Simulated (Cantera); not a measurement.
A closed system holds: 1 mol CH3SiH3, a varied amount of C2H2, 25 mol H2, equilibrated at 0.130 bar.

These are equilibrium values from Cantera (NASA tables, ideal gas, pure condensed phases), not measurements of a reactor. Candidate condensed phases: C, C6H6, C7H8, C8H18, Si, SiC; 87 gas species. The feed counts by its element totals alone. Equilibrium is a limit: real reactors are often held back by kinetics, nucleation or transport.

Q: What condenses at these points (T in °C, n(C2H2) in mol): (650, 0.048); (1150, 0.031); (1450, 0.026); (1550, 0.031); (750, 0.075)?

A: 
```tsv
T (°C)	n(C2H2) in mol	condensed phases	Si condensed (%)
650	0.048	SiC	100.0
1150	0.031	C + SiC	100.0
1450	0.026	C + SiC	100.0
1550	0.031	C + SiC	100.0
750	0.075	SiC	100.0
```
